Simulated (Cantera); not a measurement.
Source: NASA polynomial tables (part measured, part estimated), evaluated in Cantera. Values are per mole of reaction as written; species without (g) are pure solids or liquids, kept so even where they would boil at 1 bar. TiO: taken at fixed stoichiometry.

4 Li + O₂(g) = 2 Li₂O

```tsv
T (K)	ΔH° (kJ)	ΔS° (J/K)	ΔG° (kJ)	log10 K	condensed phases
300	-1197.4	-245.9	-1123.7	195.65	Li(s), Li₂O(s)
673	-1213.0	-281.2	-1023.8	79.46	Li(l), Li₂O(s)
723	-1212.8	-280.8	-1009.8	72.95	Li(l), Li₂O(s)
773	-1212.4	-280.3	-995.7	67.28	Li(l), Li₂O(s)
823	?	?	?	?	Li(l), Li₂O(s)
873	-1211.2	-278.8	-967.8	57.90	Li(l), Li₂O(s)
923	-1210.3	-277.9	-953.9	53.98	Li(l), Li₂O(s)
973	-1209.4	-276.8	-940.0	50.46	Li(l), Li₂O(s)
1023	-1207.6	-275.9	-925.3	47.25	Li(l), Li₂O(s)
1073	-1206.3	-274.7	-911.6	44.38	Li(l), Li₂O(s)
1123	-1205.0	-273.5	-897.9	41.76	Li(l), Li₂O(s)
1173	?	?	?	?	Li(l), Li₂O(s)
```

### Question
Fill in the missing entries.

### Answer

- 823, ΔH° (kJ): -1211.9
- 823, ΔS° (J/K): -279.6
- 823, ΔG° (kJ): -981.7
- 823, log10 K: 62.31
- 1173, ΔH° (kJ): -1203.5
- 1173, ΔS° (J/K): -272.2
- 1173, ΔG° (kJ): -884.2
- 1173, log10 K: 39.37
